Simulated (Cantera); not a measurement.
Mixture: 11.8 % C₂H₄, 17.6 % O₂, 70.6 % N₂, equivalence ratio 2.0, at 1.38 atm, adiabatic and at constant volume. Ignition delay is the time to a rise of 400 K.

Cantera simulation using GRI-Mech 3.0 (53 species, 325 reactions); the numbers are that mechanism's predictions, not measurements. GRI-Mech 3.0 was tuned for natural gas; its chemistry of ethylene as a main component is partial and can be far from experiment.

Task: Predict: delay at 1000 K; delay at 1100 K; delay at 1200 K; delay at 1300 K; delay at 1400 K; delay at 1500 K; delay at 1600 K; apparent activation energy between 1400 and 1600 K.

Result: 
- delay at 1000 K: 0.261 s
- delay at 1100 K: 12.3 ms
- delay at 1200 K: 0.624 ms
- delay at 1300 K: 87.8 µs
- delay at 1400 K: 34.5 µs
- delay at 1500 K: 19.6 µs
- delay at 1600 K: 13.0 µs
- apparent activation energy between 1400 and 1600 K: 91 kJ/mol
